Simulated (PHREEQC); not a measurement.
Part of a PHREEQC output (Pitzer model, pitzer.dat) (species under 1e-09 mol/kgw left out):

```
Initial solution 1.

-----------------------------Solution composition------------------------------

	Elements           Molality       Moles

	Na                1.814e-02   1.814e-02
	Si                6.900e-05   6.900e-05

----------------------------Description of solution----------------------------

                                       pH  =  12.194      Charge balance
                                       pe  =   4.000
    Specific Conductance (µS/cm,  25°C)  = 4088
                        Density (g/cm³)  =   0.99787
                               Volume (L)  =   1.00287
                        Activity of water  =   0.999
                 Ionic strength (mol/kgw)  =   1.815e-02
                       Mass of water (kg)  =   1.000e+00
                 Total alkalinity (eq/kg)  =   1.814e-02
                       Temperature (°C)  =  25.00
                  Electrical balance (eq)  =   5.763e-12
 Percent error, 100*(Cat-|An|)/(Cat+|An|)  =   0.00
                               Iterations  =  14
                         Gamma iterations  =   3
                      Osmotic coefficient  =   0.95961
                         Density of water  =   0.99704
                                  Total H  = 1.110307e+02
                                  Total O  = 5.552455e+01

----------------------------Distribution of species----------------------------

                                                    MacInnes  MacInnes
                                MacInnes       Log       Log       Log    mole V
   Species          Molality    Activity  Molality  Activity     Gamma  cm³/mol

   OH-             1.806e-02   1.580e-02    -1.743    -1.801    -0.058     -3.99
   H2O             5.551e+01   9.994e-01     1.744    -0.000     0.000     18.07
Na            1.814e-02
   Na+             1.814e-02   1.590e-02    -1.741    -1.799    -0.057     -1.33
Si            6.900e-05
   H3SiO4-         5.886e-05   5.094e-05    -4.230    -4.293    -0.063     28.07
   H2SiO4-2        9.921e-06   5.413e-06    -5.003    -5.267    -0.263     (0)
   H4SiO4          2.207e-07   2.212e-07    -6.656    -6.655     0.001     52.08

------------------------------Saturation indices-------------------------------

  Phase               SI** log IAP   log K(298 K,   1 atm)

  Chalcedony       -3.10     -6.65   -3.55  SiO2
  H2O(g)           -1.50     -0.00    1.50  H2O
  Quartz           -2.67     -6.65   -3.98  SiO2
  SiO2(a)          -3.99     -6.65   -2.66  SiO2

**For a gas, SI = log10(fugacity). Fugacity = pressure * phi / 1 atm.
  For ideal gases, phi = 1.
```

**Question.** What share of the Si does its main species hold, and what mean charge does dissolved Si carry?

**Answer.** H3SiO4- holds 85 % of the Si; over all its species the charge per Si is -1.14.

This is a speciation only: nothing precipitates in the calculation. Complexes and solids missing from the database can't appear. Rows of some solids may be left out of the saturation table. The pe isn't typed and stays at its default of 4, so the indices of metals, sulfur and redox gases mean little.
